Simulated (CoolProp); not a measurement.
A single-stage vapour-compression cycle with the fluid: evaporating at 207.15 K (dew point), condensing at 241.15 K (bubble point), superheat 8 K, subcooling 2 K, compressor efficiency 0.8, no pressure losses. The same conditions are run with several fluids, on thermodynamics alone (safety and materials aside).

The numbers come from the reference Helmholtz-energy equation of state of each fluid (R1234yf: Lemmon 2022; R143a: Lemmon and Jacobsen 2000; ethane: Bücker 2006; CH2F2 (R32): Tillner-Roth 1997; chlorine: Thol 2021; nitrous oxide: Lemmon 2006) in CoolProp.

```json
[
 {"fluid": "R1234yf", "cooling COP": "4.33", "pressure ratio": "6.25", "discharge temperature (K)": "266.9", "refrigerating effect (kJ/kg)": "167", "volumetric capacity (kJ/m³)": "156"},
 {"fluid": "R143a", "cooling COP": "4.29", "pressure ratio": "?", "discharge temperature (K)": "276.2", "refrigerating effect (kJ/kg)": "203", "volumetric capacity (kJ/m³)": "370"},
 {"fluid": "ethane", "cooling COP": "?", "pressure ratio": "3.38", "discharge temperature (K)": "282.4", "refrigerating effect (kJ/kg)": "384", "volumetric capacity (kJ/m³)": "2040"},
 {"fluid": "CH2F2 (R32)", "cooling COP": "4.11", "pressure ratio": "?", "discharge temperature (K)": "325.2", "refrigerating effect (kJ/kg)": "352", "volumetric capacity (kJ/m³)": "481"},
 {"fluid": "chlorine", "cooling COP": "4.05", "pressure ratio": "5.73", "discharge temperature (K)": "360.8", "refrigerating effect (kJ/kg)": "278", "volumetric capacity (kJ/m³)": "213"},
 {"fluid": "nitrous oxide", "cooling COP": "?", "pressure ratio": "3.75", "discharge temperature (K)": "309.2", "refrigerating effect (kJ/kg)": "297", "volumetric capacity (kJ/m³)": "2530"}
]
```

### Question
Fill in the missing entries.

### Answer

- R143a, pressure ratio: 5.23
- ethane, cooling COP: 4.10
- CH2F2 (R32), pressure ratio: 5.47
- nitrous oxide, cooling COP: 4.01
